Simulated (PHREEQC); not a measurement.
Part of a PHREEQC output (ion-association model, wateq4f.dat) (species under 1e-09 mol/kgw left out):

```
Initial solution 1.

-----------------------------Solution composition------------------------------

	Elements           Molality       Moles

	Cl                5.700e-03   5.700e-03
	K                 6.180e-03   6.180e-03
	Na                4.000e-03   4.000e-03
	P                 4.000e-03   4.000e-03

----------------------------Description of solution----------------------------

                                       pH  =   6.215      Charge balance
                                       pe  =   4.000
                        Activity of water  =   1.000
                 Ionic strength (mol/kgw)  =   1.065e-02
                       Mass of water (kg)  =   1.000e+00
                 Total alkalinity (eq/kg)  =   4.800e-04
                       Temperature (°C)  =  20.00
                  Electrical balance (eq)  =   1.009e-17
 Percent error, 100*(Cat-|An|)/(Cat+|An|)  =   0.00
                               Iterations  =   8
                                  Total H  = 1.110200e+02
                                  Total O  = 5.552222e+01

----------------------------Distribution of species----------------------------

                                               Log       Log       Log    mole V
   Species          Molality    Activity  Molality  Activity     Gamma  cm³/mol

   H+              6.684e-07   6.096e-07    -6.175    -6.215    -0.040      0.00
   OH-             1.240e-08   1.113e-08    -7.907    -7.953    -0.047     (0)
   H2O             5.551e+01   9.997e-01     1.744    -0.000     0.000     18.05
Cl            5.700e-03
   Cl-             5.700e-03   5.121e-03    -2.244    -2.291    -0.047     (0)
K             6.180e-03
   K+              6.176e-03   5.549e-03    -2.209    -2.256    -0.047     (0)
   KHPO4-          3.769e-06   3.405e-06    -5.424    -5.468    -0.044     (0)
Na            4.000e-03
   Na+             3.998e-03   3.603e-03    -2.398    -2.443    -0.045     (0)
   NaHPO4-         2.447e-06   2.210e-06    -5.611    -5.656    -0.044     (0)
P             4.000e-03
   H2PO4-          3.519e-03   3.179e-03    -2.454    -2.498    -0.044     (0)
   HPO4-2          4.747e-04   3.147e-04    -3.324    -3.502    -0.179     (0)
   KHPO4-          3.769e-06   3.405e-06    -5.424    -5.468    -0.044     (0)
   NaHPO4-         2.447e-06   2.210e-06    -5.611    -5.656    -0.044     (0)
   H3PO4           2.679e-07   2.685e-07    -6.572    -6.571     0.001     (0)

------------------------------Saturation indices-------------------------------

  Phase               SI** log IAP   log K(293 K,   1 atm)

  H2(g)           -20.43    -23.56   -3.13  H2
  H2O(g)           -1.64     -0.00    1.64  H2O
  Halite           -6.30     -4.73    1.57  NaCl
  O2(g)           -44.05    -46.91   -2.85  O2

**For a gas, SI = log10(fugacity). Fugacity = pressure * phi / 1 atm.
  For ideal gases, phi = 1.
```

Task: What share of the P does its main species hold, and what mean charge does dissolved P carry?

Result: H2PO4- holds 88 % of the P; over all its species the charge per P is -1.12.

No solid was allowed to form. H3PO4, which wateq4f.dat lacks, is added to it with the constant of phreeqc.dat. Rows of some solids may be left out of the saturation table. The pe isn't typed and stays at its default of 4, so the indices of metals, sulfur and redox gases mean little.
